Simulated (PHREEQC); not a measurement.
A solution holds 91 mmol/kgw H2SO4, 66 mmol/kgw CuSO4 and 84 mmol/kgw Fe2(SO4)3, at 30 °C. Closed to the air; pH follows from the charge balance.

Computed with PHREEQC (ion-association model, phreeqc.dat).

**Question.** Give the saturation index SI = log(IAP/K) of Fe(OH)3(a) (Fe(OH)3), Goethite (FeOOH), Hematite (Fe2O3), before anything precipitates. Which could form?

**Answer.** Fe(OH)3(a) -4.21; Goethite +1.86; Hematite +5.76. Supersaturated: Goethite, Hematite. (pH 1.39.)
